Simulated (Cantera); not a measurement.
What does this Cantera script print?

```python
import numpy as np
import cantera as ct

gas_names = """
    C CF CF2 CF3 CF4 CH CHF3 CH2 CH2F2 CH3 CH3F CH4 C2 C2F2 C2F4 C2H C2HF C2H2,acetylene C2H2,vinylidene
    C2H3,vinyl C2H4 C2H5 C2H6 C3 C3H3,propargyl C3H4,allene C3H4,propyne C3H4,cyclo- C3H5,allyl
    C3H6,propylene C3H6,cyclo- C3H7,n-propyl C3H7,i-propyl C3H8 C4 C4H2 C4H4,1,3-cyclo- C4H6,butadiene
    C4H6,2-butyne C4H6,cyclo- C4H8,1-butene C4H8,cis2-buten C4H8,tr2-butene C4H8,isobutene C4H8,cyclo-
    C4H9,n-butyl C4H9,i-butyl C4H9,s-butyl C4H9,t-butyl C4H10,isobutane C4H10,n-butane C5 C5H6,1,3cyclo-
    C5H8,cyclo- C5H10,1-pentene C5H10,cyclo- C5H11,pentyl C5H11,t-pentyl C5H12,n-pentane C5H12,i-pentane
    CH3C(CH3)2CH3 C6H2 C6H5,phenyl C6H6 C6H10,cyclo- C6H12,1-hexene C6H12,cyclo- C6H13,n-hexyl
    C7H7,benzyl C7H8 C7H14,1-heptene C7H15,n-heptyl C7H16,n-heptane C8H8,styrene C8H10,ethylbenz
    C8H16,1-octene C8H17,n-octyl C8H18,isooctane C8H18,n-octane C9H19,n-nonyl C10H8,naphthale
    C10H21,n-decyl C12H9,o-bipheny C12H10,bipheny F F2 H HF H2 H2F2 H3F3 H4F4 H5F5 H6F6 H7F7
""".split()
cond_names = """
    C(gr) C6H6(L) C7H8(L) C8H18(L),n-octa
""".split()


def load(file, names, dense=False):
    # The tables refer to 1 bar. Condensed volumes are neglected.
    table = {s.name: s for s in ct.Species.list_from_file(file)}
    out = []
    for n in names:
        d = dict(table[n].input_data)
        d["thermo"] = dict(d["thermo"], **{"reference-pressure": 1e5})
        if dense:
            d["equation-of-state"] = {"model": "constant-volume", "density": "1e6 g/cm^3"}
        out.append(ct.Species.from_dict(d))
    return out


gas = ct.Solution(thermo="ideal-gas", species=load("nasa_gas.yaml", gas_names))
cond = {s.name: ct.Solution(thermo="fixed-stoichiometry", species=[s], name=s.name)
        for s in load("nasa_condensed.yaml", cond_names, dense=True)}
atoms = {
    'C2F6': {'C': 2, 'F': 6},
    'H2': {'H': 2},
}
top_T = {'C(gr)': 4500}  # K; cautious upper limits of use, not melting points


def equilibrate(T, P, feed):
    n = {}
    for name, mol in feed.items():
        for a, k in atoms[name].items():
            n[a] = n.get(a, 0.0) + k * mol
    gas.TPX = T, P, n
    mass = sum(n.values()) * gas.mean_molecular_weight
    gas.equilibrate("TP")
    valid = [c for c in cond.values() if c.min_temp <= T <= top_T.get(c.name, c.max_temp)]
    mix = ct.Mixture([(gas, mass / gas.mean_molecular_weight)] + [(c, 0.0) for c in valid])
    mix.T, mix.P = T, P
    mix.equilibrate("TP", solver="vcs", rtol=1e-11, max_steps=5000)
    return mix


results = []
T = 1000  # K
P = 780  # Pa
for m in [0.04, 0.062, 0.096, 0.15, 0.23, 0.36, 0.55, 0.85, 1.3, 2, 3.2, 4.9, 7.6]:
    feed = {'C2F6': 1, 'H2': m}  # mol
    mix = equilibrate(T, P, feed)
    results.append((T, P, feed, dict(zip(mix.species_names, mix.species_moles))))
    x = sorted(zip(gas.X, gas.species_names), reverse=True)
    print(f"T = {T:g} K  P = {P:g} Pa  n(H2) = {m:g} mol  gas = {mix.phase_moles(0):.4g} mol")
    print("   x: " + "  ".join(f"{s} {v:.3e}" for v, s in x if v > 0.0001))
    print("   condensed (mol): " + ("  ".join(f"{mix.phase(i).name} {mix.phase_moles(i):.4g}"
          for i in range(1, mix.n_phases) if mix.phase_moles(i) > 1e-12) or "none"))
```

Result:

```
T = 1000 K  P = 780 Pa  n(H2) = 0.04 mol  gas = 1.56 mol
   x: CF4 9.487e-01  HF 5.128e-02
   condensed (mol): C(gr) 0.52
T = 1000 K  P = 780 Pa  n(H2) = 0.062 mol  gas = 1.593 mol
   x: CF4 9.222e-01  HF 7.784e-02
   condensed (mol): C(gr) 0.531
T = 1000 K  P = 780 Pa  n(H2) = 0.096 mol  gas = 1.644 mol
   x: CF4 8.832e-01  HF 1.168e-01
   condensed (mol): C(gr) 0.548
T = 1000 K  P = 780 Pa  n(H2) = 0.15 mol  gas = 1.725 mol
   x: CF4 8.261e-01  HF 1.739e-01
   condensed (mol): C(gr) 0.575
T = 1000 K  P = 780 Pa  n(H2) = 0.23 mol  gas = 1.845 mol
   x: CF4 7.507e-01  HF 2.493e-01
   condensed (mol): C(gr) 0.615
T = 1000 K  P = 780 Pa  n(H2) = 0.36 mol  gas = 2.04 mol
   x: CF4 6.471e-01  HF 3.529e-01
   condensed (mol): C(gr) 0.68
T = 1000 K  P = 780 Pa  n(H2) = 0.55 mol  gas = 2.325 mol
   x: CF4 5.269e-01  HF 4.731e-01
   condensed (mol): C(gr) 0.775
T = 1000 K  P = 780 Pa  n(H2) = 0.85 mol  gas = 2.775 mol
   x: HF 6.126e-01  CF4 3.874e-01
   condensed (mol): C(gr) 0.925
T = 1000 K  P = 780 Pa  n(H2) = 1.3 mol  gas = 3.45 mol
   x: HF 7.536e-01  CF4 2.464e-01
   condensed (mol): C(gr) 1.15
T = 1000 K  P = 780 Pa  n(H2) = 2 mol  gas = 4.5 mol
   x: HF 8.889e-01  CF4 1.111e-01
   condensed (mol): C(gr) 1.5
T = 1000 K  P = 780 Pa  n(H2) = 3.2 mol  gas = 6.2 mol
   x: HF 9.677e-01  H2 3.226e-02
   condensed (mol): C(gr) 2
T = 1000 K  P = 780 Pa  n(H2) = 4.9 mol  gas = 7.9 mol
   x: HF 7.595e-01  H2 2.404e-01
   condensed (mol): C(gr) 2
T = 1000 K  P = 780 Pa  n(H2) = 7.6 mol  gas = 10.6 mol
   x: HF 5.661e-01  H2 4.337e-01  CH4 1.401e-04
   condensed (mol): C(gr) 1.999
```

Cantera equilibrium calculation (NASA polynomials, part measured and part estimated; ideal gas, pure solids and liquids). The feed counts by its element totals alone. Gases not in the tables: C2F6 and larger saturated fluorocarbons.
